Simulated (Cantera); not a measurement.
A perfectly stirred reactor is fed with C2H6 : O2 : N2 = 1 : 1.94 : 7.31 (molar parts), at 1000000 Pa; it is adiabatic with a 375 K inlet, and is followed from long to short residence time, starting on the burning branch (τ in s: 0.021, 0.01, 0.005, 0.0024, 0.0011, 0.00055, 0.00026, 0.00013, 6.1e-05, 2.9e-05, 1.4e-05, 6.7e-06, 3.2e-06).

Cantera simulation using GRI-Mech 3.0 (53 species, 325 reactions); the numbers are that mechanism's predictions, not measurements.

x: mole fraction; the columns are a selection and need not sum to one.

| τ (s) | T (K) | x C2H6 | x O2 | x HCO | x CH3 | x H2O | x CH2O | x HO2 |
|---|---|---|---|---|---|---|---|---|
| 0.021 | 1865 | 2.50e-5 | 0.000696 | … | 0.000175 | 0.145 | 8.00e-6 | 3.15e-7 |
| 0.010 | 1867 | 4.59e-5 | 0.00125 | … | 0.000240 | 0.148 | 1.36e-5 | 6.19e-7 |
| 0.0050 | 1863 | 8.20e-5 | 0.00212 | … | 0.000312 | 0.150 | 2.21e-5 | 1.19e-6 |
| 0.0024 | 1850 | 0.000154 | 0.00356 | … | 0.000395 | 0.151 | 3.63e-5 | 2.46e-6 |
| 0.0011 | 1822 | 0.000309 | 0.00599 | … | 0.000482 | 0.151 | 6.17e-5 | 5.60e-6 |
| 0.00055 | 1783 | 0.000597 | 0.00949 | … | 0.000551 | 0.149 | 0.000105 | 1.22e-5 |
| 0.00026 | 1710 | 0.00141 | 0.0167 | … | 0.000603 | 0.142 | 0.000236 | 3.22e-5 |
| 0.00013 | 375 | 0.0976 | 0.189 | <1e-12 | <1e-12 | <1e-12 | <1e-12 | <1e-12 |
| 6.1e-5 | 375 | 0.0976 | 0.189 | <1e-12 | <1e-12 | <1e-12 | <1e-12 | <1e-12 |
| 2.9e-5 | 375 | 0.0976 | 0.189 | <1e-12 | <1e-12 | <1e-12 | <1e-12 | <1e-12 |
| 1.4e-5 | 375 | 0.0976 | 0.189 | <1e-12 | <1e-12 | <1e-12 | <1e-12 | <1e-12 |
| 6.7e-6 | 375 | 0.0976 | 0.189 | <1e-12 | <1e-12 | <1e-12 | <1e-12 | <1e-12 |
| 3.2e-6 | 375 | 0.0976 | 0.189 | <1e-12 | <1e-12 | <1e-12 | <1e-12 | <1e-12 |

Task: Fill in the missing entries.

Result: 
- 0.021, x HCO: 5.01e-8
- 0.010, x HCO: 6.66e-8
- 0.0050, x HCO: 9.71e-8
- 0.0024, x HCO: 1.61e-7
- 0.0011, x HCO: 3.08e-7
- 0.00055, x HCO: 6.05e-7
- 0.00026, x HCO: 1.47e-6
